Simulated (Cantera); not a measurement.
Cantera with NASA thermochemical tables; ideal gases at 1 bar, condensed phases pure. Values are per mole of reaction as written; species without (g) are pure solids or liquids, kept so even where they would boil at 1 bar.

Question: Between 375 and 1275 K, where is each reaction favourable under standard conditions?
- 6 NaOH(g) = 2 O₃(g) + 3 H₂(g) + 6 Na

Answer: 
- 6 NaOH(g) = 2 O₃(g) + 3 H₂(g) + 6 Na: ΔG° is 1542 kJ at 375 K and 1632 kJ at 1275 K; it stays positive (K < 1). ΔH° is 1535 kJ and ΔS° -76 J/K at 1275 K.
